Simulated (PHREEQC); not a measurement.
Make-up at 20 °C: 0.039 mol/kgw SrCl2, 4.4e-06 mol/kgw CO2 and 0.00019 mol/kgw MgSO4. Closed to the air; pH follows from the charge balance.

All values are PHREEQC results (ion-association model, wateq4f.dat), not measurements.

```tsv
quantity	before	after
pH	5.91	6.99
SO4-2 (mol/kgw)	9.78e-5	1.80e-6
SrSO4 (mol/kgw)	9.17e-5	9.55e-8
MgSO4 (mol/kgw)	5.19e-7	5.21e-10
HSO4- (mol/kgw)	4.92e-9	1.43e-11
SrOH+ (mol/kgw)	7.84e-10	1.76e-10
SI of Celestite (SrSO4)	+0.33	-2.66
SI of Epsomite (MgSO4:7H2O)	-6.42	-9.42
```

Problem. What was changed between the two runs?
A) 0.00069 mol/kgw PbCl2 added
B) CO2 left out
C) diluted 100-fold with water
D) MgSO4 from 0.00019 to 0.00095 mol/kgw
E) diluted 10-fold with water

Solution. C, diluted 100-fold with water

No solid was allowed to form. Some of these states are supersaturated (in Celestite, for instance).
